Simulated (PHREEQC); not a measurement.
## Acid mine or pickling water: speciation

Synthetic water in mg/kgw, 25 °C, pH 2.4, pe 9.2: Na 39; K 9.69; Ca 152; Mg 14.2; Cl 39.7; S(6) as SO4 851; Zn 2.21; Mn(2) 13.5; F 0.129.

Valence states are taken as typed.

Computed with PHREEQC (ion-association model, phreeqc.dat).

Task: Give the saturation index SI = log(IAP/K) of Gypsum (CaSO4:2H2O), Fluorite (CaF2), before anything precipitates. Which could form?

Result: Gypsum -0.69; Fluorite -4.24. All of them are undersaturated. (pH 2.40.)
